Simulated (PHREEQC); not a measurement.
PHREEQC input (ion-association model, phreeqc.dat):

```
SOLUTION 1
  temp 71
  units mg/L
  pH 2.22
  pe 11.5
  Na 143
  K 10
  Ca 104
  Mg 39.7
  Cl 35.5
  S(6) 1230 as SO4
  Sr 0.322
  N(5) 2.8 as NO3
END
```

Output (species under 1e-10 mol/kgw left out):

```
Initial solution 1.

-----------------------------Solution composition------------------------------

	Elements           Molality       Moles

	Ca                2.599e-03   2.599e-03
	Cl                1.003e-03   1.003e-03
	K                 2.561e-04   2.561e-04
	Mg                1.636e-03   1.636e-03
	N(5)              4.523e-05   4.523e-05
	Na                6.230e-03   6.230e-03
	S(6)              1.282e-02   1.282e-02
	Sr                3.681e-06   3.681e-06

----------------------------Description of solution----------------------------

                                       pH  =   2.220
                                       pe  =  11.500
    Specific Conductance (µS/cm,  71°C)  = 8269
                        Density (g/cm³)  =   0.97843
                               Volume (L)  =   1.02366
                        Activity of water  =   0.999
                 Ionic strength (mol/kgw)  =   2.618e-02
                       Mass of water (kg)  =   1.000e+00
                 Total alkalinity (eq/kg)  =  -1.298e-02
                       Temperature (°C)  =  71.00
                  Electrical balance (eq)  =   1.243e-03
 Percent error, 100*(Cat-|An|)/(Cat+|An|)  =   3.41
                               Iterations  =   6
                                  Total H  = 1.110254e+02
                                  Total O  = 5.555765e+01

----------------------------Distribution of species----------------------------

                                               Log       Log       Log    mole V
   Species          Molality    Activity  Molality  Activity     Gamma  cm³/mol

   H+              6.930e-03   6.026e-03    -2.159    -2.220    -0.061      0.00
   H2O             5.551e+01   9.995e-01     1.744    -0.000     0.000     18.44
Ca            2.599e-03
   Ca+2            1.888e-03   9.904e-04    -2.724    -3.004    -0.280    -18.07
   CaSO4           6.395e-04   6.433e-04    -3.194    -3.192     0.003      8.54
   CaHSO4+         7.115e-05   6.007e-05    -4.148    -4.221    -0.074     (0)
Cl            1.003e-03
   Cl-             1.003e-03   8.436e-04    -2.999    -3.074    -0.075     17.91
K             2.561e-04
   K+              2.468e-04   2.074e-04    -3.608    -3.683    -0.076     10.01
   KSO4-           9.296e-06   7.913e-06    -5.032    -5.102    -0.070     34.27
Mg            1.636e-03
   Mg+2            8.435e-04   4.495e-04    -3.074    -3.347    -0.273    -23.13
   MgSO4           7.920e-04   7.968e-04    -3.101    -3.099     0.003      6.88
N(5)          4.523e-05
   NO3-            4.523e-05   3.781e-05    -4.345    -4.422    -0.078     32.08
Na            6.230e-03
   Na+             6.123e-03   5.189e-03    -2.213    -2.285    -0.072      0.12
   NaSO4-          1.066e-04   9.070e-05    -3.972    -4.042    -0.070     11.52
S(6)          1.282e-02
   HSO4-           5.975e-03   5.045e-03    -2.224    -2.297    -0.074     41.56
   SO4-2           5.229e-03   2.709e-03    -2.282    -2.567    -0.286     16.33
   MgSO4           7.920e-04   7.968e-04    -3.101    -3.099     0.003      6.88
   CaSO4           6.395e-04   6.433e-04    -3.194    -3.192     0.003      8.54
   NaSO4-          1.066e-04   9.070e-05    -3.972    -4.042    -0.070     11.52
   CaHSO4+         7.115e-05   6.007e-05    -4.148    -4.221    -0.074     (0)
   KSO4-           9.296e-06   7.913e-06    -5.032    -5.102    -0.070     34.27
   SrSO4           1.129e-06   1.136e-06    -5.947    -5.945     0.003     25.28
Sr            3.681e-06
   Sr+2            2.552e-06   1.345e-06    -5.593    -5.871    -0.278    -18.37
   SrSO4           1.129e-06   1.136e-06    -5.947    -5.945     0.003     25.28

------------------------------Saturation indices-------------------------------

  Phase               SI** log IAP   log K(344 K,   1 atm)

  Celestite        -1.50     -8.44   -6.94  SrSO4
  Gypsum           -0.87     -5.57   -4.70  CaSO4:2H2O
  H2(g)           -27.63    -30.76   -3.14  H2
  H2O(g)           -0.50     -0.00    0.50  H2O
  Halite           -6.96     -5.36    1.60  NaCl
  O2(g)           -14.90    -17.99   -3.09  O2
  Sylvite          -7.86     -6.76    1.10  KCl

**For a gas, SI = log10(fugacity). Fugacity = pressure * phi / 1 atm.
  For ideal gases, phi = 1.
```

No solid was allowed to form. At this temperature some constants are extrapolated from 25 °C, and those without enthalpy data are left unchanged. Rows of some solids may be left out of the saturation table. Solids whose constants lack an enthalpy keep their 25 °C log K in the table.
